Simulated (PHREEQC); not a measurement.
PHREEQC input (Pitzer model, pitzer.dat):

```
SOLUTION 1
  temp 20
  units mol/kgw
  pH 7 charge
  K 1.368
  S(6) 0.084
END
```

Output (species under 1e-12 mol/kgw left out):

```
Initial solution 1.

-----------------------------Solution composition------------------------------

	Elements           Molality       Moles

	K                 1.368e+00   1.368e+00
	S(6)              8.400e-02   8.400e-02

----------------------------Description of solution----------------------------

                                       pH  =  14.216      Charge balance
                                       pe  =   4.000
    Specific Conductance (µS/cm,  20°C)  = 179132
                        Density (g/cm³)  =   1.06597
                               Volume (L)  =   1.01501
                        Activity of water  =   0.954
                 Ionic strength (mol/kgw)  =   1.452e+00
                       Mass of water (kg)  =   1.000e+00
                 Total alkalinity (eq/kg)  =   1.200e+00
                       Temperature (°C)  =  20.00
                  Electrical balance (eq)  =   2.731e-12
 Percent error, 100*(Cat-|An|)/(Cat+|An|)  =   0.00
                               Iterations  =  16
                         Gamma iterations  =   4
                      Osmotic coefficient  =   0.99143
                         Density of water  =   0.99820
                                  Total H  = 1.122124e+02
                                  Total O  = 5.704222e+01

----------------------------Distribution of species----------------------------

                                                    MacInnes  MacInnes
                                MacInnes       Log       Log       Log    mole V
   Species          Molality    Activity  Molality  Activity     Gamma  cm³/mol

   OH-             1.200e+00   1.074e+00     0.079     0.031    -0.048     -1.69
   H2O             5.551e+01   9.537e-01     1.744    -0.021     0.000     18.05
K             1.368e+00
   K+              1.368e+00   8.602e-01     0.136    -0.065    -0.201      9.93
S(6)          8.400e-02
   SO4-2           8.400e-02   4.999e-03    -1.076    -2.301    -1.225     19.72

------------------------------Saturation indices-------------------------------

  Phase               SI** log IAP   log K(293 K,   1 atm)

  Arcanite         -0.48     -2.43   -1.95  K2SO4
  H2O(g)           -1.65     -0.02    1.63  H2O
  Misenite        -91.12   -101.93  -10.81  K8H6(SO4)7

**For a gas, SI = log10(fugacity). Fugacity = pressure * phi / 1 atm.
  For ideal gases, phi = 1.
```

This is a speciation only: nothing precipitates in the calculation. Species that the database lacks are ignored. In brines, pH and single-ion activities rest on the MacInnes convention. Rows of some solids may be left out of the saturation table. The pe isn't typed and stays at its default of 4, so the indices of metals, sulfur and redox gases mean little.
